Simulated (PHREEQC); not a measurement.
0.013 mol of Pyrite (FeS2) reacts with 1 kg of water holding 0.00097 mol/kgw Na2SO4 at 25 °C by the database's rate law, with log area 1.8 (m² per mol), exponents 0.67, 0.5 (O2) and -0.11 (H+). Oxygen is held at 0.21 atm. No CO2 enters from the air. Precipitation was switched off in this run.

Base run: PHREEQC, ion-association model, phreeqc.dat. Each further column changes one thing. The table gives pH.

| time (s) | base | surface area ten times larger |
|---|---|---|
| 3000 | 5.51 | 4.62 |
| 4750 | 5.34 | 4.45 |
| 7540 | 5.16 | 4.28 |
| 11900 | 4.98 | 4.11 |
| 30000 | 4.63 | 3.79 |
| 47500 | 4.45 | 3.64 |
| 75400 | 4.28 | 3.50 |
| 119000 | 4.11 | 3.36 |
| 189000 | 3.95 | 3.23 |
| 300000 | 3.79 | 3.10 |
| 754000 | 3.50 | 2.85 |
| 1190000 | 3.36 | 2.73 |
| 1890000 | 3.23 | 2.60 |
| 3000000 | 3.10 | 2.47 |

In at least one series the solution becomes supersaturated in solids that the run did not let form, among them Fe(OH)3(a).
